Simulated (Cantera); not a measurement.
Input (Python, Cantera) and output of one run.

```python
import numpy as np
import cantera as ct

gas_names = """
    CF4 HF CHF3
""".split()
cond_names = """
    Cu(cr) Cu(L) CuF2(s) CuF2(L)
""".split()


# ... load() reads the species with a 1 bar reference pressure and builds the phases ...
species = {s.name: s for s in load("nasa_gas.yaml", gas_names) + load("nasa_condensed.yaml", cond_names)}
# Each term lists the table entries of one substance; the one whose range holds T is used.
reactions = {
    'Cu + CF4(g) + HF(g) = CHF3(g) + CuF2':
        [(-1, ['Cu(cr)', 'Cu(L)']), (-1, ['CF4']), (-1, ['HF']), (1, ['CHF3']), (1, ['CuF2(s)', 'CuF2(L)'])],
}


def pick(names, T):
    return next(species[n] for n in names if species[n].thermo.min_temp <= T <= species[n].thermo.max_temp)


results = []
for label, terms in reactions.items():
    print(label)
    print("     T/K   dH/kJ  dS/(J/K)   dG/kJ   log10 K")
    for T in [1123, 1323, 1523, 1723, 1923, 2123, 2323]:
        used = [(nu, pick(names, T)) for nu, names in terms]
        dH = sum(nu * s.thermo.h(T) for nu, s in used) / 1e6
        dS = sum(nu * s.thermo.s(T) for nu, s in used) / 1e3
        dG = dH - T * dS / 1e3
        logK = -dG * 1e6 / (ct.gas_constant * T * np.log(10))
        results.append((label, T, dH, dS, dG, logK, [s.name for _, s in used]))
        print(f"{T:8g} {dH:8.1f} {dS:8.1f} {dG:8.1f} {logK:8.2f}")
```

It prints:

```
Cu + CF4(g) + HF(g) = CHF3(g) + CuF2
     T/K   dH/kJ  dS/(J/K)   dG/kJ   log10 K
    1123     42.6    -62.6    113.0    -5.25
    1323     49.0    -57.4    124.9    -4.93
    1523     41.9    -62.8    137.6    -4.72
    1723     48.0    -59.1    149.8    -4.54
    1923     54.1    -55.7    161.2    -4.38
    2123     60.2    -52.7    172.1    -4.23
    2323     66.3    -50.0    182.3    -4.10
```

Standard-state values (1 bar) from the NASA 1993 polynomials, evaluated with Cantera. Condensed species are held in their standard states even where they would react or evaporate.
